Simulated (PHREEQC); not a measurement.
Predominance of Mn at 25 °C: total Mn 4e-06 mol/kgw, in an inert sodium salt; pH is set by adding NaOH or an inert acid, and the ionic strength runs from 0.010 to 0.54 mol/kgw over the map. No CO2 enters from the air. The second axis is log10 of total C(4) in mol/kgw; Mn is present as Mn(2), closed to oxygen. The run lets Rhodochrosite, Pyrochroite precipitate or redissolve, and no other solid.  Each point names the form that holds most of the Mn.

Equilibrium calculation in PHREEQC: ion-association model, wateq4f.dat.

```
log total C(4) | pH from 1 to 13 in steps of 1
    -1 | a  a  a  a  a  a  d  b  b  b  b  b  c
 -1.42 | a  a  a  a  a  a  d  b  b  b  b  b  c
 -1.83 | a  a  a  a  a  a  a  b  b  b  b  c  c
 -2.25 | a  a  a  a  a  a  a  b  b  b  b  c  c
 -2.67 | a  a  a  a  a  a  a  b  b  b  b  c  c
 -3.08 | a  a  a  a  a  a  a  a  b  b  b  c  c
  -3.5 | a  a  a  a  a  a  a  a  b  b  b  c  c
 -3.92 | a  a  a  a  a  a  a  a  a  b  b  c  c
 -4.33 | a  a  a  a  a  a  a  a  a  b  c  c  c
 -4.75 | a  a  a  a  a  a  a  a  a  a  c  c  c
 -5.17 | a  a  a  a  a  a  a  a  a  a  c  c  c
 -5.58 | a  a  a  a  a  a  a  a  a  a  c  c  c
    -6 | a  a  a  a  a  a  a  a  a  a  c  c  c
```

Key: a = Mn+2, b = Rhodochrosite (solid), c = Pyrochroite (solid), d = MnHCO3+.

Phases and species missing from the database can't appear, and slow reactions may keep a real system off this map.
